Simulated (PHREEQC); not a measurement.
Part of a PHREEQC output (ion-association model, wateq4f.dat) (species under 1e-09 mol/kgw left out):

```
Initial solution 1.

-----------------------------Solution composition------------------------------

	Elements           Molality       Moles

	Al                1.047e-03   1.047e-03
	B                 8.106e-05   8.106e-05
	Ca                3.723e-03   3.723e-03
	Cl                5.480e-03   5.480e-03
	Cu(2)             1.607e-04   1.607e-04
	Fe(3)             2.726e-04   2.726e-04
	K                 4.968e-05   4.968e-05
	Mg                1.911e-03   1.911e-03
	Na                6.055e-03   6.055e-03
	Pb                4.442e-04   4.442e-04
	S(6)              7.547e-03   7.547e-03

----------------------------Description of solution----------------------------

                                       pH  =   3.570
                                       pe  =   8.900
                        Activity of water  =   1.000
                 Ionic strength (mol/kgw)  =   2.690e-02
                       Mass of water (kg)  =   1.000e+00
                 Total alkalinity (eq/kg)  =  -6.681e-04
                       Temperature (°C)  =  25.00
                  Electrical balance (eq)  =   2.089e-03
 Percent error, 100*(Cat-|An|)/(Cat+|An|)  =   6.33
                               Iterations  =   7
                                  Total H  = 1.110133e+02
                                  Total O  = 5.553691e+01

----------------------------Distribution of species----------------------------

                                               Log       Log       Log    mole V
   Species          Molality    Activity  Molality  Activity     Gamma  cm³/mol

   H+              3.064e-04   2.692e-04    -3.514    -3.570    -0.056      0.00
   H2O             5.551e+01   9.996e-01     1.744    -0.000     0.000     18.07
Al            1.047e-03
   AlSO4+          7.376e-04   6.317e-04    -3.132    -3.199    -0.067     (0)
   Al+3            2.419e-04   7.529e-05    -3.616    -4.123    -0.507     (0)
   Al(SO4)2-       6.189e-05   5.300e-05    -4.208    -4.276    -0.067     (0)
   AlOH+2          5.044e-06   2.777e-06    -5.297    -5.556    -0.259     (0)
   Al(OH)2+        9.385e-08   8.084e-08    -7.028    -7.092    -0.065     (0)
   AlHSO4+2        2.814e-08   1.508e-08    -7.551    -7.822    -0.271     (0)
B             8.106e-05
   H3BO3           8.106e-05   8.156e-05    -4.091    -4.089     0.003     (0)
Ca            3.723e-03
   Ca+2            2.885e-03   1.589e-03    -2.540    -2.799    -0.259     (0)
   CaSO4           8.359e-04   8.411e-04    -3.078    -3.075     0.003     (0)
   CaHSO4+         1.550e-06   1.326e-06    -5.810    -5.877    -0.068     (0)
Cl            5.480e-03
   Cl-             5.451e-03   4.640e-03    -2.264    -2.333    -0.070     (0)
   PbCl+           2.660e-05   2.276e-05    -4.575    -4.643    -0.068     (0)
   CuCl+           1.004e-06   8.567e-07    -5.998    -6.067    -0.069     (0)
   FeCl+2          5.912e-07   3.222e-07    -6.228    -6.492    -0.264     (0)
   PbCl2           1.663e-07   1.674e-07    -6.779    -6.776     0.003     (0)
   FeCl2+          7.806e-09   6.678e-09    -8.108    -8.175    -0.068     (0)
   CuCl2           2.122e-09   2.135e-09    -8.673    -8.671     0.003     (0)
Cu(2)         1.607e-04
   Cu+2            1.228e-04   6.860e-05    -3.911    -4.164    -0.253     (0)
   CuSO4           3.693e-05   3.716e-05    -4.433    -4.430     0.003     (0)
   CuCl+           1.004e-06   8.567e-07    -5.998    -6.067    -0.069     (0)
   CuOH+           2.985e-09   2.548e-09    -8.525    -8.594    -0.069     (0)
   CuCl2           2.122e-09   2.135e-09    -8.673    -8.671     0.003     (0)
Fe(3)         2.726e-04
   FeOH+2          1.012e-04   5.514e-05    -3.995    -4.259    -0.264     (0)
   Fe(OH)2+        7.872e-05   6.781e-05    -4.104    -4.169    -0.065     (0)
   FeSO4+          7.786e-05   6.690e-05    -4.109    -4.175    -0.066     (0)
   Fe+3            7.390e-06   2.300e-06    -5.131    -5.638    -0.507     (0)
   Fe(SO4)2-       4.539e-06   3.883e-06    -5.343    -5.411    -0.068     (0)
   Fe2(OH)2+4      9.928e-07   8.183e-08    -6.003    -7.087    -1.084     (0)
   FeCl+2          5.912e-07   3.222e-07    -6.228    -6.492    -0.264     (0)
   FeHSO4+2        8.999e-08   4.822e-08    -7.046    -7.317    -0.271     (0)
   Fe3(OH)4+5      5.726e-08   1.159e-09    -7.242    -8.936    -1.694     (0)
   Fe(OH)3         3.224e-08   3.244e-08    -7.492    -7.489     0.003     (0)
   FeCl2+          7.806e-09   6.678e-09    -8.108    -8.175    -0.068     (0)
K             4.968e-05
   K+              4.878e-05   4.153e-05    -4.312    -4.382    -0.070     (0)
   KSO4-           8.987e-07   7.742e-07    -6.046    -6.111    -0.065     (0)
Mg            1.911e-03
   Mg+2            1.421e-03   7.938e-04    -2.848    -3.100    -0.253     (0)
   MgSO4           4.907e-04   4.937e-04    -3.309    -3.306     0.003     (0)
Na            6.055e-03
   Na+             5.976e-03   5.124e-03    -2.224    -2.290    -0.067     (0)
   NaSO4-          7.910e-05   6.813e-05    -4.102    -4.167    -0.065     (0)
Pb            4.442e-04
   Pb+2            2.299e-04   1.232e-04    -3.638    -3.909    -0.271     (0)
   PbSO4           1.827e-04   1.838e-04    -3.738    -3.736     0.003     (0)
   PbCl+           2.660e-05   2.276e-05    -4.575    -4.643    -0.068     (0)
   Pb(SO4)2-2      4.777e-06   2.560e-06    -5.321    -5.592    -0.271     (0)
   PbCl2           1.663e-07   1.674e-07    -6.779    -6.776     0.003     (0)
   PbOH+           1.043e-08   8.921e-09    -7.982    -8.050    -0.068     (0)
S(6)          7.547e-03
   SO4-2           4.880e-03   2.653e-03    -2.312    -2.576    -0.265     (0)
   CaSO4           8.359e-04   8.411e-04    -3.078    -3.075     0.003     (0)
   AlSO4+          7.376e-04   6.317e-04    -3.132    -3.199    -0.067     (0)
   MgSO4           4.907e-04   4.937e-04    -3.309    -3.306     0.003     (0)
   PbSO4           1.827e-04   1.838e-04    -3.738    -3.736     0.003     (0)
   HSO4-           8.108e-05   6.943e-05    -4.091    -4.158    -0.067     (0)
   NaSO4-          7.910e-05   6.813e-05    -4.102    -4.167    -0.065     (0)
   FeSO4+          7.786e-05   6.690e-05    -4.109    -4.175    -0.066     (0)
   Al(SO4)2-       6.189e-05   5.300e-05    -4.208    -4.276    -0.067     (0)
   CuSO4           3.693e-05   3.716e-05    -4.433    -4.430     0.003     (0)
   Pb(SO4)2-2      4.777e-06   2.560e-06    -5.321    -5.592    -0.271     (0)
   Fe(SO4)2-       4.539e-06   3.883e-06    -5.343    -5.411    -0.068     (0)
   CaHSO4+         1.550e-06   1.326e-06    -5.810    -5.877    -0.068     (0)
   KSO4-           8.987e-07   7.742e-07    -6.046    -6.111    -0.065     (0)
   FeHSO4+2        8.999e-08   4.822e-08    -7.046    -7.317    -0.271     (0)
   AlHSO4+2        2.814e-08   1.508e-08    -7.551    -7.822    -0.271     (0)

------------------------------Saturation indices-------------------------------

  Phase               SI** log IAP   log K(298 K,   1 atm)

  Al(OH)3(a)       -4.21      6.59   10.80  Al(OH)3
  AlumK            -8.49    -13.66   -5.17  KAl(SO4)2:12H2O
  Alunite           0.91     -0.49   -1.40  KAl3(SO4)2(OH)6
  Anglesite         1.30     -6.49   -7.79  PbSO4
  Antlerite        -9.08     -0.79    8.29  Cu3(OH)4SO4
  Atacamite        -7.29      0.05    7.34  Cu2(OH)3Cl
  Basaluminite     -6.07     16.63   22.70  Al4(OH)10SO4
  Boehmite         -2.00      6.59    8.58  AlOOH
  Brochantite     -13.15      2.19   15.34  Cu4(OH)6SO4
  Brucite         -12.80      4.04   16.84  Mg(OH)2
  Chalcanthite     -4.10     -6.74   -2.64  CuSO4:5H2O
  Cotunnite        -3.81     -8.58   -4.77  PbCl2
  Cu(OH)2          -5.66      2.98    8.64  Cu(OH)2
  CuOCuSO4        -15.29     -3.76   11.53  CuO:CuSO4
  CuSO4            -9.75     -6.74    3.01  CuSO4
  Diaspore         -0.29      6.59    6.88  AlOOH
  Epsomite         -3.54     -5.68   -2.14  MgSO4:7H2O
  Fe(OH)2.7Cl.3     6.34      3.30   -3.04  Fe(OH)2.7Cl0.3
  Fe(OH)3(a)        0.18      5.07    4.89  Fe(OH)3
  Gibbsite         -1.52      6.59    8.11  Al(OH)3
  Goethite          6.07      5.07   -1.00  FeOOH
  Gypsum           -0.79     -5.38   -4.58  CaSO4:2H2O
  H2(g)           -24.94    -28.09   -3.15  H2
  H2O(g)           -1.51     -0.00    1.51  H2O
  Halite           -6.21     -4.62    1.58  NaCl
  Hematite         14.15     10.14   -4.01  Fe2O3
  Jarosite(ss)      5.02     -4.81   -9.83  (K0.77Na0.03H0.2)Fe3(SO4)2(OH)6
  Jarosite-K        4.18     -5.03   -9.21  KFe3(SO4)2(OH)6
  Jarosite-Na       2.34     -2.94   -5.28  NaFe3(SO4)2(OH)6
  JarositeH         1.17     -4.22   -5.39  (H3O)Fe3(SO4)2(OH)6
  Jurbanite         0.10     -3.13   -3.23  AlOHSO4
  Langite         -14.60      2.19   16.79  Cu4(OH)6SO4:H2O
  Larnakite        -2.98     -3.26   -0.28  PbO:PbSO4
  Litharge         -9.49      3.23   12.72  PbO
  Maghemite         3.76     10.14    6.39  Fe2O3
  Massicot         -9.68      3.23   12.91  PbO
  Melanothallite  -12.56     -8.83    3.73  CuCl2
  Minium          -39.06     34.63   73.69  Pb3O4
  Mirabilite       -6.04     -7.16   -1.11  Na2SO4:10H2O
  O2(g)           -33.31    -36.20   -2.89  O2
  Pb(BO2)2        -12.56     -4.95    7.61  Pb(BO2)2
  Pb(OH)2          -4.92      3.23    8.15  Pb(OH)2
  Pb2O(OH)2       -19.74      6.46   26.20  PbO:Pb(OH)2
  Pb2O3           -29.64     31.40   61.04  Pb2O3
  Pb3O2SO4        -10.42     -0.02   10.40  PbSO4:2PbO
  Pb4(OH)6SO4     -17.89      3.21   21.10  Pb4(OH)6SO4
  Pb4O3SO4        -18.89      3.21   22.10  PbSO4:3PbO
  PbMetal         -25.98    -21.71    4.27  Pb
  PbO:0.3H2O       -9.75      3.23   12.98  PbO:0.33H2O
  Plattnerite     -21.13     28.17   49.30  PbO2
  Portlandite     -18.46      4.34   22.80  Ca(OH)2
  Tenorite         -4.64      2.98    7.62  CuO
  Thenardite       -6.98     -7.16   -0.18  Na2SO4

**For a gas, SI = log10(fugacity). Fugacity = pressure * phi / 1 atm.
  For ideal gases, phi = 1.
```

Question: What share of the Cu does its main species hold, and what mean charge does dissolved Cu carry?

Answer: Cu+2 holds 76 % of the Cu; over all its species the charge per Cu is 1.53.

This is a speciation only: nothing precipitates in the calculation. The solution is supersaturated, for example in Anglesite, Jarosite-K, so a real one may precipitate; this is no full list. Rows of some solids may be left out of the saturation table.
